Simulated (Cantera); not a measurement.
Charge: 1 mol (CH3)2SiCl2, 0.016 mol CH4, 440 mol H2.

Method: chemical equilibrium by Gibbs-energy minimisation in Cantera with the NASA 1993 tables (ideal gas, pure condensed phases). Candidate condensed phases: C, C6H6, C7H8, C8H18, Si, SiC; 109 gas species. The feed counts by its element totals alone. The tables' values for SiCl3 are old estimates. Kinetics and transport are ignored.

Stable condensed phases, one row left out:

```
T in K \ P in Pa
            100    270    720   1900   5200  14000  37000 100000
   2400       A      A      A      A      A      A      A      B
   2325       A      A      A      A      A      A      B      B
   2250       A      A      A      A      A      B      B      B
   2175       C      A      A      B      B      B      B      B
   2100       C      C      D      D      B      B      B      B
   2025       C      D      D      D      D      D      D      D
   1875       D      D      D      D      D      D      D      D
   1800       D      D      D      D      D      D      D      D
   1725       D      D      D      D      D      D      D      D
   1650       D      D      D      D      D      D      D      D
   1575       D      D      D      D      D      D      D      D
   1500       D      D      D      D      D      D      D      B
   1425       D      D      D      D      D      D      D      B
```

A: gas only; B: SiC; C: C; D: C + SiC.

Task: Give the row for 1950 K.

Result: 100: C + SiC; 270: C + SiC; 720: C + SiC; 1900: C + SiC; 5200: C + SiC; 14000: C + SiC; 37000: C + SiC; 100000: C + SiC.
